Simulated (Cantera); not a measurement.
An isothermal, constant-pressure homogeneous reactor starts with 18.5 % CH4, 81.5 % CO2, at 2148 K and 760 Torr.

Cantera simulation using GRI-Mech 3.0 (53 species, 325 reactions); the numbers are that mechanism's predictions, not measurements.

One state of this run: x CH4 = 1.54e-11; x CO2 = 0.260; x H = 0.00111; x H2O2 = 1.36e-9; x HO2 = 2.50e-9; x HCO = 1.37e-7; x CH2CO = <1e-12. x: mole fraction; the columns are a selection and need not sum to one.

Q: Which value of t (s) does it belong to?
A. 0.00652
B. 0.00325
C. 0.000400
D. 0.106

A: D, 0.106
